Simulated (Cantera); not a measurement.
Input (Python, Cantera) and output of one run.

```python
import numpy as np
import cantera as ct

gas_names = """
    H2O2 HCL H2O
""".split()
cond_names = """
    TiCL2(s) TiCL4(L)
""".split()


# ... load() reads the species with a 1 bar reference pressure and builds the phases ...
species = {s.name: s for s in load("nasa_gas.yaml", gas_names) + load("nasa_condensed.yaml", cond_names)}
# Each term lists the table entries of one substance; the one whose range holds T is used.
reactions = {
    'H2O2(g) + 2 HCl(g) + TiCl2 = 2 H2O(g) + TiCl4':
        [(-1, ['H2O2']), (-2, ['HCL']), (-1, ['TiCL2(s)']), (2, ['H2O']), (1, ['TiCL4(L)'])],
}


def pick(names, T):
    return next(species[n] for n in names if species[n].thermo.min_temp <= T <= species[n].thermo.max_temp)


results = []
for label, terms in reactions.items():
    print(label)
    print("     T/K   dH/kJ  dS/(J/K)   dG/kJ   log10 K")
    for T in [448, 458, 468, 478, 488, 498, 508, 518, 528, 538, 548]:
        used = [(nu, pick(names, T)) for nu, names in terms]
        dH = sum(nu * s.thermo.h(T) for nu, s in used) / 1e6
        dS = sum(nu * s.thermo.s(T) for nu, s in used) / 1e3
        dG = dH - T * dS / 1e3
        logK = -dG * 1e6 / (ct.gas_constant * T * np.log(10))
        results.append((label, T, dH, dS, dG, logK, [s.name for _, s in used]))
        print(f"{T:8g} {dH:8.1f} {dS:8.1f} {dG:8.1f} {logK:8.2f}")
```

It prints:

```
H2O2(g) + 2 HCl(g) + TiCl2 = 2 H2O(g) + TiCl4
     T/K   dH/kJ  dS/(J/K)   dG/kJ   log10 K
     448   -445.7    -50.0   -423.3    49.36
     458   -445.4    -49.3   -422.8    48.22
     468   -445.1    -48.6   -422.3    47.14
     478   -444.7    -47.9   -421.8    46.10
     488   -444.4    -47.2   -421.4    45.10
     498   -444.1    -46.5   -420.9    44.15
     508   -443.7    -45.9   -420.4    43.23
     518   -443.4    -45.2   -420.0    42.35
     528   -443.1    -44.6   -419.5    41.50
     538   -442.8    -44.0   -419.1    40.69
     548   -442.5    -43.5   -418.7    39.90
```

Cantera with NASA thermochemical tables; ideal gases at 1 bar, condensed phases pure. Condensed species are held in their standard states even where they would react or evaporate.
